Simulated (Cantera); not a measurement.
Source: NASA polynomial tables (part measured, part estimated), evaluated in Cantera. Values are per mole of reaction as written; species without (g) are pure solids or liquids, kept so even where they would boil at 1 bar.

Ti + NO₂(g) ⇌ TiO₂ + N(g), with ΔH° = -506.3 kJ and ΔS° = -67.2 J/K at 300 K.

Question: How far is the shortcut ΔG° ≈ ΔH°(300 K) − T·ΔS°(300 K) from the full temperature-dependent value at 1050, 1100, 1150, 1200, 1250, 1300 K?

Answer: 
```tsv
T (K)	shortcut (kJ)	full (kJ)	difference (kJ)	difference in log10 K	condensed phases
1050	-435.7	-444.5	8.8	-0.44	Ti(α), TiO₂(rutile)
1100	-432.3	-442.1	9.7	-0.46	Ti(α), TiO₂(rutile)
1150	-429.0	-439.6	10.7	-0.48	Ti(α), TiO₂(rutile)
1200	-425.6	-437.1	11.5	-0.50	Ti(β), TiO₂(rutile)
1250	-422.3	-434.5	12.3	-0.51	Ti(β), TiO₂(rutile)
1300	-418.9	-432.0	13.1	-0.53	Ti(β), TiO₂(rutile)
```
The shortcut ignores heat capacities and the phase changes listed.
